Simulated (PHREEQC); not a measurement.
PHREEQC input (ion-association model, wateq4f.dat):

```
SOLUTION 1
  temp 50
  units mol/kgw
  pH 7 charge
  K 0.092
  S(6) 0.29
  Cu(2) 0.29
END
```

Output (species under 1e-12 mol/kgw left out):

```
Initial solution 1.

-----------------------------Solution composition------------------------------

	Elements           Molality       Moles

	Cu(2)             2.900e-01   2.900e-01
	K                 9.200e-02   9.200e-02
	S(6)              2.900e-01   2.900e-01

----------------------------Description of solution----------------------------

                                       pH  =   5.463      Charge balance
                                       pe  =   4.000
                        Activity of water  =   0.992
                 Ionic strength (mol/kgw)  =   6.312e-01
                       Mass of water (kg)  =   1.000e+00
                 Total alkalinity (eq/kg)  =   9.200e-02
                       Temperature (°C)  =  50.00
                  Electrical balance (eq)  =  -1.007e-09
 Percent error, 100*(Cat-|An|)/(Cat+|An|)  =  -0.00
                               Iterations  =  14
                                  Total H  = 1.111045e+02
                                  Total O  = 5.675825e+01

----------------------------Distribution of species----------------------------

                                               Log       Log       Log    mole V
   Species          Molality    Activity  Molality  Activity     Gamma  cm³/mol

   H+              4.599e-06   3.443e-06    -5.337    -5.463    -0.126      0.00
   OH-             2.540e-08   1.528e-08    -7.595    -7.816    -0.221     (0)
   H2O             5.551e+01   9.916e-01     1.744    -0.004     0.000     18.23
Cu(2)         2.900e-01
   CuSO4           1.109e-01   1.282e-01    -0.955    -0.892     0.063     (0)
   Cu+2            8.710e-02   1.919e-02    -1.060    -1.717    -0.657     (0)
   Cu2(OH)2+2      4.594e-02   1.320e-02    -1.338    -1.880    -0.542     (0)
   CuOH+           8.889e-05   5.526e-05    -4.051    -4.258    -0.206     (0)
   Cu(OH)2         2.875e-05   3.325e-05    -4.541    -4.478     0.063     (0)
K             9.200e-02
   K+              7.245e-02   4.455e-02    -1.140    -1.351    -0.211     (0)
   KSO4-           1.955e-02   1.307e-02    -1.709    -1.884    -0.175     (0)
S(6)          2.900e-01
   SO4-2           1.595e-01   2.791e-02    -0.797    -1.554    -0.757     (0)
   CuSO4           1.109e-01   1.282e-01    -0.955    -0.892     0.063     (0)
   KSO4-           1.955e-02   1.307e-02    -1.709    -1.884    -0.175     (0)
   HSO4-           2.648e-05   1.694e-05    -4.577    -4.771    -0.194     (0)

------------------------------Saturation indices-------------------------------

  Phase               SI** log IAP   log K(323 K,   1 atm)

  Antlerite         6.84     15.13    8.29  Cu3(OH)4SO4
  Brochantite       8.99     24.33   15.34  Cu4(OH)6SO4
  Chalcanthite     -0.73     -3.29   -2.56  CuSO4:5H2O
  Cu(OH)2           1.43      9.20    7.78  Cu(OH)2
  CuOCuSO4         -3.58      5.93    9.51  CuO:CuSO4
  CuSO4            -5.25     -3.27    1.98  CuSO4
  H2(g)           -18.93    -22.18   -3.25  H2
  H2O(g)           -0.92     -0.00    0.91  H2O
  Langite           9.79     24.33   14.54  Cu4(OH)6SO4:H2O
  O2(g)           -37.56    -40.59   -3.03  O2
  Tenorite          2.45      9.21    6.76  CuO

**For a gas, SI = log10(fugacity). Fugacity = pressure * phi / 1 atm.
  For ideal gases, phi = 1.
```

Precipitation was switched off in this run. Examples of supersaturated solids here: Cu(OH)2, Tenorite (slow to form). Others may be too. Away from 25 °C the constants follow the database's enthalpies or fits; those with neither stay at their 25 °C values. Rows of some solids may be left out of the saturation table. The pe isn't typed and stays at its default of 4, so the indices of metals, sulfur and redox gases mean little. Solids whose constants lack an enthalpy keep their 25 °C log K in the table.
